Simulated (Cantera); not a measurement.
Input: 1 mol CHF3, equilibrated at 92.0 mbar.

Points: T (K) = 2923, 2948, 2973, 2998, 3023, 3048, 3073, 3098, 3123, 3148, 3173, 3198.

Cantera's Mixture.equilibrate('TP', solver="vcs", rtol=1e-11, max_steps=5000) on the NASA tables stopped like this:

```
ERROR: FAILURE its = 5001!

*******************************************************************************
CanteraError thrown by MultiPhase::equilibrate:
VCS solver failed. Return code: -1
*******************************************************************************
```

What got this run through?

One answer among several that fit: The failure is numerical, not chemical. The same input converged with solver="gibbs", rtol=1e-10, max_steps=50000, and the result passed a check of the equilibrium conditions:
```
log10 of partial pressures in bar; condensed amounts in mol
       T/K         F        HF       CF2        CF        C3         H     C(gr)
      2923    -1.409    -1.454    -1.867    -2.417    -3.872    -4.130    0.4878
      2948    -1.397    -1.459    -1.900    -2.382    -3.751    -4.056    0.4981
      2973    -1.387    -1.464    -1.935    -2.349    -3.632    -3.982     0.506
      2998    -1.378    -1.469    -1.971    -2.317    -3.515    -3.909     0.511
      3023    -1.370    -1.473    -2.008    -2.286    -3.400    -3.836    0.5124
      3048    -1.363    -1.478    -2.046    -2.257    -3.287    -3.763    0.5096
      3073    -1.357    -1.483    -2.086    -2.230    -3.176    -3.691    0.5017
      3098    -1.353    -1.488    -2.127    -2.204    -3.067    -3.619    0.4877
      3123    -1.349    -1.494    -2.169    -2.179    -2.960    -3.548    0.4662
      3148    -1.346    -1.499    -2.213    -2.156    -2.854    -3.477    0.4358
      3173    -1.345    -1.506    -2.258    -2.135    -2.750    -3.407    0.3945
      3198    -1.344    -1.512    -2.305    -2.114    -2.648    -3.337    0.3396
```

The gas is ideal and each condensed phase is pure. Gases not in the tables: C2F6 and larger saturated fluorocarbons.
